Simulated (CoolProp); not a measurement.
Vapour-liquid equilibrium of R125 (1) + CF3OCH3 (HFE-143m) (2) at 0.605 MPa; x and y are mole fractions of (1).

Computed with CoolProp (multi-fluid Helmholtz-energy mixture model, Lemmon 2005 and Akasaka 2012; pair parameters Bell 2016).

Question: Give the bubble temperature and the first vapour's composition at x = 0.05, 0.5, 0.95. Is there an azeotrope?

Answer: x = 0.05: 298.0 K, y = 0.093; x = 0.5: 282.5 K, y = 0.685; x = 0.95: 271.0 K, y = 0.978. No azeotrope shows between x = 0.05 and 0.95.

The pair parameters rest on a limited set of measurements; away from them the model extrapolates.
